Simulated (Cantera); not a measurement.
Input (Python, Cantera):

```python
import numpy as np
import cantera as ct

gas = ct.Solution("gri30.yaml")
gas.TPX = 1600, 66000, {'C2H6': 0.023, 'O2': 0.038, 'N2': 1}
inlet = ct.Reservoir(gas, clone=True)

reactor = ct.IdealGasConstPressureReactor(gas, energy="off", clone=False)
exhaust = ct.Reservoir(gas, clone=True)
tau = [1.5, 0.73, 0.36, 0.18, 0.087, 0.043, 0.021, 0.01, 0.0051, 0.0025][0]
for a, b in ((inlet, reactor), (reactor, exhaust)):
    ct.MassFlowController(a, b, mdot=lambda t: reactor.mass / tau)
net = ct.ReactorNet([reactor])
show = ['C2H6', 'O2', 'CH4', 'H2O', 'CH2', 'OH', 'CO']

rows = []
print(f"{'tau/s':>10s}{'T/K':>9s}" + "".join(f"{s:>11s}" for s in show))
for tau in [1.5, 0.73, 0.36, 0.18, 0.087, 0.043, 0.021, 0.01, 0.0051, 0.0025]:
    net.initial_time = 0.0
    net.advance(30 * tau)
    before = gas.X
    net.advance(40 * tau)
    drift = np.max(np.abs(gas.X - before) / (gas.X + 1e-9))
    rows.append([gas.T, *gas[show].X, drift])
    print(f"{tau:10.3e}{gas.T:9.1f}" + "".join(f"{x:11.3e}" for x in gas[show].X))
```

Result:

```
     tau/s      T/K       C2H6         O2        CH4        H2O        CH2         OH         CO
 1.500e+00   1600.0  6.015e-06  1.462e-04  1.876e-03  2.872e-02  7.451e-08  1.448e-06  2.374e-02
 7.300e-01   1600.0  9.748e-06  2.223e-04  1.808e-03  2.924e-02  1.348e-07  2.034e-06  2.324e-02
 3.600e-01   1600.0  1.521e-05  3.270e-04  1.716e-03  2.961e-02  2.423e-07  2.873e-06  2.302e-02
 1.800e-01   1600.0  2.312e-05  4.713e-04  1.631e-03  2.986e-02  4.294e-07  4.044e-06  2.301e-02
 8.700e-02   1600.0  3.561e-05  6.891e-04  1.569e-03  2.998e-02  7.721e-07  5.769e-06  2.319e-02
 4.300e-02   1600.0  5.433e-05  1.000e-03  1.548e-03  2.995e-02  1.329e-06  8.078e-06  2.350e-02
 2.100e-02   1600.0  8.460e-05  1.475e-03  1.576e-03  2.973e-02  2.222e-06  1.126e-05  2.388e-02
 1.000e-02   1600.0  1.369e-04  2.237e-03  1.665e-03  2.920e-02  3.583e-06  1.570e-05  2.419e-02
 5.100e-03   1600.0  2.176e-04  3.309e-03  1.808e-03  2.832e-02  5.217e-06  2.103e-05  2.424e-02
 2.500e-03   1600.0  3.689e-04  5.088e-03  2.042e-03  2.673e-02  7.216e-06  2.828e-05  2.377e-02
```

Detailed kinetics in Cantera: GRI-Mech 3.0 (53 species, 325 reactions). The temperature is held fixed by assumption; the heat of reaction is taken as removed at once.
